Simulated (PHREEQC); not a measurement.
PHREEQC input (ion-association model, phreeqc.dat):

```
SOLUTION 1
  temp 25
  units mol/kgw
  pH 7 charge
  S(6) 0.14874
  Cu(2) 0.0084
  Na 0.28
END
```

Output:

```
Initial solution 1.

-----------------------------Solution composition------------------------------

	Elements           Molality       Moles

	Cu(2)             8.400e-03   8.400e-03
	Na                2.800e-01   2.800e-01
	S(6)              1.487e-01   1.487e-01

----------------------------Description of solution----------------------------

                                       pH  =   3.840      Charge balance
                                       pe  =   4.000
    Specific Conductance (µS/cm,  25°C)  = 19724
                        Density (g/cm³)  =   1.01593
                               Volume (L)  =   1.00524
                        Activity of water  =   0.993
                 Ionic strength (mol/kgw)  =   3.695e-01
                       Mass of water (kg)  =   1.000e+00
                 Total alkalinity (eq/kg)  =  -6.800e-04
                       Temperature (°C)  =  25.00
                  Electrical balance (eq)  =  -7.456e-11
 Percent error, 100*(Cat-|An|)/(Cat+|An|)  =  -0.00
                               Iterations  =   7
                                  Total H  = 1.110131e+02
                                  Total O  = 5.610118e+01

----------------------------Distribution of species----------------------------

                                               Log       Log       Log    mole V
   Species          Molality    Activity  Molality  Activity     Gamma  cm³/mol

   H+              1.864e-04   1.444e-04    -3.730    -3.840    -0.111      0.00
   OH-             1.060e-10   6.961e-11    -9.975   -10.157    -0.182     -3.16
   H2O             5.551e+01   9.932e-01     1.744    -0.003     0.000     18.07
Cu(2)         8.400e-03
   CuSO4           4.770e-03   5.194e-03    -2.321    -2.284     0.037     13.09
   Cu+2            3.630e-03   9.901e-04    -2.440    -3.004    -0.564    -25.55
   CuOH+           1.013e-07   6.809e-08    -6.995    -7.167    -0.172     (0)
   Cu2(OH)2+2      7.119e-09   2.029e-09    -8.148    -8.693    -0.545     (0)
   Cu(OH)2         8.987e-10   9.785e-10    -9.046    -9.009     0.037     (0)
   Cu(OH)3-        5.550e-19   4.055e-19   -18.256   -18.392    -0.136     (0)
   Cu(OH)4-2       1.952e-27   5.565e-28   -26.709   -27.255    -0.545     (0)
H(0)          2.712e-19
   H2              1.356e-19   1.476e-19   -18.868   -18.831     0.037     28.61
Na            2.800e-01
   Na+             2.475e-01   1.791e-01    -0.606    -0.747    -0.141     -0.74
   NaSO4-          3.251e-02   2.306e-02    -1.488    -1.637    -0.149     19.11
   NaOH            1.145e-21   1.247e-21   -20.941   -20.904     0.037     (0)
O(0)          0.000e+00
   O2              0.000e+00   0.000e+00   -54.761   -54.724     0.037     30.40
S(6)          1.487e-01
   SO4-2           1.110e-01   2.569e-02    -0.955    -1.590    -0.635     16.69
   NaSO4-          3.251e-02   2.306e-02    -1.488    -1.637    -0.149     19.11
   CuSO4           4.770e-03   5.194e-03    -2.321    -2.284     0.037     13.09
   HSO4-           4.937e-04   3.607e-04    -3.307    -3.443    -0.136     40.79

------------------------------Saturation indices-------------------------------

  Phase               SI** log IAP   log K(298 K,   1 atm)

  H2(g)           -15.73    -18.83   -3.10  H2
  H2O(g)           -1.51     -0.00    1.50  H2O
  O2(g)           -51.83    -54.72   -2.89  O2

**For a gas, SI = log10(fugacity). Fugacity = pressure * phi / 1 atm.
  For ideal gases, phi = 1.
```

No solid was allowed to form. Complexes and solids missing from the database can't appear. Rows of some solids may be left out of the saturation table. The pe isn't typed and stays at its default of 4, so the indices of metals, sulfur and redox gases mean little.
